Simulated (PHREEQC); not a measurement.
Part of a PHREEQC output (ion-association model, wateq4f.dat) (species under 1e-09 mol/kgw left out):

```
Initial solution 1.

-----------------------------Solution composition------------------------------

	Elements           Molality       Moles

	Al                1.461e-03   1.461e-03
	Ca                3.161e-02   3.161e-02
	Cl                3.402e-02   3.402e-02
	K                 1.317e-02   1.317e-02
	Mg                2.368e-02   2.368e-02
	Na                2.416e-02   2.416e-02
	S(6)              9.622e-02   9.622e-02
	Sr                2.117e-05   2.117e-05
	Zn                1.017e-03   1.017e-03

----------------------------Description of solution----------------------------

                                       pH  =   2.010
                                       pe  =  12.000
                        Activity of water  =   0.997
                 Ionic strength (mol/kgw)  =   1.825e-01
                       Mass of water (kg)  =   1.000e+00
                 Total alkalinity (eq/kg)  =  -4.076e-02
                       Temperature (°C)  =  54.00
                  Electrical balance (eq)  =  -3.133e-02
 Percent error, 100*(Cat-|An|)/(Cat+|An|)  = -13.11
                               Iterations  =  10
                                  Total H  = 1.110532e+02
                                  Total O  = 5.589108e+01

----------------------------Distribution of species----------------------------

                                               Log       Log       Log    mole V
   Species          Molality    Activity  Molality  Activity     Gamma  cm³/mol

   H+              1.233e-02   9.772e-03    -1.909    -2.010    -0.101      0.00
   H2O             5.551e+01   9.965e-01     1.744    -0.002     0.000     18.27
Al            1.461e-03
   AlSO4+          9.769e-04   7.072e-04    -3.010    -3.150    -0.140     (0)
   Al(SO4)2-       3.544e-04   2.566e-04    -3.450    -3.591    -0.140     (0)
   Al+3            1.266e-04   1.564e-05    -3.897    -4.806    -0.908     (0)
   AlHSO4+2        2.944e-06   8.743e-07    -5.531    -6.058    -0.527     (0)
   AlOH+2          3.113e-07   9.388e-08    -6.507    -7.027    -0.521     (0)
Ca            3.161e-02
   Ca+2            1.690e-02   5.250e-03    -1.772    -2.280    -0.508     (0)
   CaSO4           1.305e-02   1.361e-02    -1.884    -1.866     0.018     (0)
   CaHSO4+         1.657e-03   1.223e-03    -2.781    -2.912    -0.132     (0)
Cl            3.402e-02
   Cl-             3.397e-02   2.400e-02    -1.469    -1.620    -0.151     (0)
   ZnCl+           4.287e-05   3.058e-05    -4.368    -4.515    -0.147     (0)
   ZnCl2           8.195e-07   8.547e-07    -6.086    -6.068     0.018     (0)
   ZnCl3-          3.781e-08   2.697e-08    -7.422    -7.569    -0.147     (0)
   ZnCl4-2         1.380e-09   4.000e-10    -8.860    -9.398    -0.538     (0)
K             1.317e-02
   K+              1.189e-02   8.396e-03    -1.925    -2.076    -0.151     (0)
   KSO4-           1.281e-03   9.495e-04    -2.892    -3.023    -0.130     (0)
Mg            2.368e-02
   MgSO4           1.418e-02   1.479e-02    -1.848    -1.830     0.018     (0)
   Mg+2            9.501e-03   3.146e-03    -2.022    -2.502    -0.480     (0)
Na            2.416e-02
   Na+             2.280e-02   1.678e-02    -1.642    -1.775    -0.133     (0)
   NaSO4-          1.362e-03   1.009e-03    -2.866    -2.996    -0.130     (0)
S(6)          9.622e-02
   SO4-2           3.562e-02   1.015e-02    -1.448    -1.994    -0.545     (0)
   HSO4-           2.677e-02   1.938e-02    -1.572    -1.713    -0.140     (0)
   MgSO4           1.418e-02   1.479e-02    -1.848    -1.830     0.018     (0)
   CaSO4           1.305e-02   1.361e-02    -1.884    -1.866     0.018     (0)
   CaHSO4+         1.657e-03   1.223e-03    -2.781    -2.912    -0.132     (0)
   NaSO4-          1.362e-03   1.009e-03    -2.866    -2.996    -0.130     (0)
   KSO4-           1.281e-03   9.495e-04    -2.892    -3.023    -0.130     (0)
   AlSO4+          9.769e-04   7.072e-04    -3.010    -3.150    -0.140     (0)
   ZnSO4           4.126e-04   4.304e-04    -3.384    -3.366     0.018     (0)
   Al(SO4)2-       3.544e-04   2.566e-04    -3.450    -3.591    -0.140     (0)
   Zn(SO4)2-2      9.753e-05   2.896e-05    -4.011    -4.538    -0.527     (0)
   SrSO4           9.477e-06   9.883e-06    -5.023    -5.005     0.018     (0)
   AlHSO4+2        2.944e-06   8.743e-07    -5.531    -6.058    -0.527     (0)
Sr            2.117e-05
   Sr+2            1.169e-05   3.659e-06    -4.932    -5.437    -0.504     (0)
   SrSO4           9.477e-06   9.883e-06    -5.023    -5.005     0.018     (0)
Zn            1.017e-03
   Zn+2            4.631e-04   1.476e-04    -3.334    -3.831    -0.497     (0)
   ZnSO4           4.126e-04   4.304e-04    -3.384    -3.366     0.018     (0)
   Zn(SO4)2-2      9.753e-05   2.896e-05    -4.011    -4.538    -0.527     (0)
   ZnCl+           4.287e-05   3.058e-05    -4.368    -4.515    -0.147     (0)
   ZnCl2           8.195e-07   8.547e-07    -6.086    -6.068     0.018     (0)
   ZnCl3-          3.781e-08   2.697e-08    -7.422    -7.569    -0.147     (0)
   ZnCl4-2         1.380e-09   4.000e-10    -8.860    -9.398    -0.538     (0)

------------------------------Saturation indices-------------------------------

  Phase               SI** log IAP   log K(327 K,   1 atm)

  Al(OH)3(a)       -7.86      1.22    9.08  Al(OH)3
  AlumK            -6.19    -10.89   -4.70  KAl(SO4)2:12H2O
  Alunite          -3.76     -8.43   -4.66  KAl3(SO4)2(OH)6
  Basaluminite    -23.83     -1.13   22.70  Al4(OH)10SO4
  Bianchite        -4.06     -5.83   -1.78  ZnSO4:6H2O
  Boehmite         -5.53      1.22    6.75  AlOOH
  Brucite         -13.56      1.51   15.08  Mg(OH)2
  Celestite        -0.67     -7.43   -6.76  SrSO4
  Diaspore         -4.05      1.22    5.28  AlOOH
  Epsomite         -2.55     -4.51   -1.96  MgSO4:7H2O
  Gibbsite         -5.41      1.22    6.63  Al(OH)3
  Goslarite        -4.09     -5.84   -1.75  ZnSO4:7H2O
  Gypsum            0.36     -4.28   -4.63  CaSO4:2H2O
  H2(g)           -28.02    -31.28   -3.26  H2
  H2O(g)           -0.83     -0.00    0.83  H2O
  Halite           -5.04     -3.39    1.64  NaCl
  Jurbanite        -1.56     -4.79   -3.23  AlOHSO4
  Mirabilite       -5.68     -5.56    0.12  Na2SO4:10H2O
  O2(g)           -18.24    -21.29   -3.05  O2
  Portlandite     -19.05      1.74   20.79  Ca(OH)2
  Thenardite       -5.33     -5.54   -0.22  Na2SO4
  Zincite(c)       -9.53      0.19    9.72  ZnO
  Zincosite        -7.59     -5.82    1.76  ZnSO4
  Zn(OH)2-a       -12.26      0.19   12.45  Zn(OH)2
  Zn(OH)2-b       -11.56      0.19   11.75  Zn(OH)2
  Zn(OH)2-c       -12.01      0.19   12.20  Zn(OH)2
  Zn(OH)2-e       -11.31      0.19   11.50  Zn(OH)2
  Zn(OH)2-g       -11.52      0.19   11.71  Zn(OH)2
  Zn2(OH)2SO4     -13.14     -5.64    7.50  Zn2(OH)2SO4
  Zn2(OH)3Cl      -18.46     -3.26   15.20  Zn2(OH)3Cl
  Zn3O(SO4)2      -26.45    -11.46   14.99  ZnO:2ZnSO4
  Zn4(OH)6SO4     -33.67     -5.27   28.40  Zn4(OH)6SO4
  Zn5(OH)8Cl2     -44.83     -6.33   38.50  Zn5(OH)8Cl2
  ZnCl2           -12.96     -7.07    5.89  ZnCl2
  ZnMetal         -51.20    -27.83   23.37  Zn
  ZnO(a)          -11.12      0.19   11.31  ZnO
  ZnSO4:H2O        -4.56     -5.83   -1.26  ZnSO4:H2O

**For a gas, SI = log10(fugacity). Fugacity = pressure * phi / 1 atm.
  For ideal gases, phi = 1.
```

Question: What share of the Zn does its main species hold, and what mean charge does dissolved Zn carry?

Answer: Zn+2 holds 46 % of the Zn; over all its species the charge per Zn is 0.76.

This is a speciation only: nothing precipitates in the calculation. Examples of supersaturated solids here: Gypsum. Others may be too. Species that the database lacks are ignored. Constants without temperature data keep their 25 °C values here. Rows of some solids may be left out of the saturation table. Solids whose constants lack an enthalpy keep their 25 °C log K in the table.
